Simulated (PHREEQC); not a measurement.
Predominance of As at 25 °C: total As 3e-07 mol/kgw, Cl 0.00036, F 0.00067, in an inert sodium salt; pH is set by adding NaOH or an inert acid, and the ionic strength runs from 0.013 to 0.15 mol/kgw over the map. No CO2 enters from the air. The second axis is pe, inside the stability field of water, with full redox equilibrium. Solids allowed: Arsenolite, As_native. Others were left out.  Each point names the form that holds most of the As.

Model: ion-association model, wateq4f.dat, run in PHREEQC.

### Question
At pe = 11, how does the predominant form change with pH (grid from 1 to 9, step 1)?

### Answer
H3AsO4 (aq) at pH 1 to 2; H2AsO4- at pH 3 to 7; HAsO4-2 at pH 8 to 9.

### Question
At pe = 17, how does the predominant form change with pH (grid from 1 to 3, step 1)?

### Answer
H3AsO4 (aq) at pH 1 to 2; H2AsO4- at pH 3.

Phases and species missing from the database can't appear, and slow reactions may keep a real system off this map.  Bromine and chlorine redox is not in the database.
